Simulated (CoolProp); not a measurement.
A single-stage vapour-compression cycle with R1234yf: evaporating at 232.15 K (dew point), condensing at 254.15 K (bubble point), superheat 0 K, subcooling 5 K, compressor efficiency 0.75, no pressure losses. Each further row changes one setting.

The numbers come from the reference Helmholtz-energy equation of state, Lemmon 2022 in CoolProp.

| case | cooling COP | pressure ratio | discharge temperature (K) | refrigerating effect (kJ/kg) | volumetric capacity (kJ/m³) |
|---|---|---|---|---|---|
| as stated | 7.52 | 2.65 | 262.5 | 166 | 600 |
| evaporating temperature 237.15 K | … | 2.09 | … | 170 | … |
| condensing temperature 249.15 K | … | … | 256.0 | 172 | 623 |
| subcooling 10 K | … | 2.65 | 262.5 | 172 | 623 |
| superheat 10 K | 7.52 | 2.65 | … | 174 | 600 |
| compressor efficiency 0.65 | 6.52 | 2.65 | … | 166 | 600 |

Q: Complete the blanks.

A: 
- evaporating temperature 237.15 K, cooling COP: 10.1
- evaporating temperature 237.15 K, discharge temperature (K): 260.2
- evaporating temperature 237.15 K, volumetric capacity (kJ/m³): 767
- condensing temperature 249.15 K, cooling COP: 9.94
- condensing temperature 249.15 K, pressure ratio: 2.16
- subcooling 10 K, cooling COP: 7.80
- superheat 10 K, discharge temperature (K): 272.8
- compressor efficiency 0.65, discharge temperature (K): 266.4
